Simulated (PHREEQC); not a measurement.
A solution holds 2.7 mmol/kgw SrCl2, 8.7 mmol/kgw CO2 and 11 mmol/kgw MgSO4, at 75 °C. Closed to the air; pH follows from the charge balance.

Computed with PHREEQC (ion-association model, phreeqc.dat).

Each row changes one thing in this solution. No solid was allowed to form.

```json
[
 {"case": "as made", "pH": "4.30", "ionic strength (mol/kgw)": "0.0280", "Mg+2 (mol/kgw)": "0.00575", "MgSO4 (mol/kgw)": "0.00524", "SO4-2 (mol/kgw)": "0.00492", "HSO4- (mol/kgw)": "5.17e-5"},
 {"case": "SrCl2 from 0.0027 to 0.00135 mol/kgw", "pH": "4.31", "ionic strength (mol/kgw)": "0.0244", "Mg+2 (mol/kgw)": "0.00550", "MgSO4 (mol/kgw)": "0.00550", "SO4-2 (mol/kgw)": "[?]", "HSO4- (mol/kgw)": "5.25e-5"},
 {"case": "MgSO4 from 0.011 to 0.0121 mol/kgw", "pH": "4.30", "ionic strength (mol/kgw)": "0.0296", "Mg+2 (mol/kgw)": "0.00618", "MgSO4 (mol/kgw)": "0.00592", "SO4-2 (mol/kgw)": "0.00532", "HSO4- (mol/kgw)": "5.44e-5"},
 {"case": "MgSO4 from 0.011 to 0.0055 mol/kgw", "pH": "[?]", "ionic strength (mol/kgw)": "0.0194", "Mg+2 (mol/kgw)": "0.00340", "MgSO4 (mol/kgw)": "0.00210", "SO4-2 (mol/kgw)": "0.00278", "HSO4- (mol/kgw)": "3.44e-5"},
 {"case": "SrCl2 replaced by FeCl2 at the same molality", "pH": "4.29", "ionic strength (mol/kgw)": "0.0276", "Mg+2 (mol/kgw)": "0.00578", "MgSO4 (mol/kgw)": "0.00522", "SO4-2 (mol/kgw)": "0.00484", "HSO4- (mol/kgw)": "5.13e-5"},
 {"case": "CO2 left out", "pH": "6.20", "ionic strength (mol/kgw)": "0.0279", "Mg+2 (mol/kgw)": "0.00573", "MgSO4 (mol/kgw)": "0.00526", "SO4-2 (mol/kgw)": "0.00494", "HSO4- (mol/kgw)": "6.45e-7"},
 {"case": "diluted 2-fold with water", "pH": "4.42", "ionic strength (mol/kgw)": "0.0157", "Mg+2 (mol/kgw)": "0.00323", "MgSO4 (mol/kgw)": "0.00227", "SO4-2 (mol/kgw)": "0.00288", "HSO4- (mol/kgw)": "2.51e-5"},
 {"case": "diluted 10-fold with water", "pH": "4.73", "ionic strength (mol/kgw)": "0.00404", "Mg+2 (mol/kgw)": "0.000838", "MgSO4 (mol/kgw)": "0.000262", "SO4-2 (mol/kgw)": "0.000801", "HSO4- (mol/kgw)": "4.11e-6"}
]
```

Task: Fill in the missing entries.

Result: 
- SrCl2 from 0.0027 to 0.00135 mol/kgw, SO4-2 (mol/kgw): 0.00503
- MgSO4 from 0.011 to 0.0055 mol/kgw, pH: 4.26

Some of these states are supersaturated (in Celestite, for instance). Constants without temperature data keep their 25 °C values here.
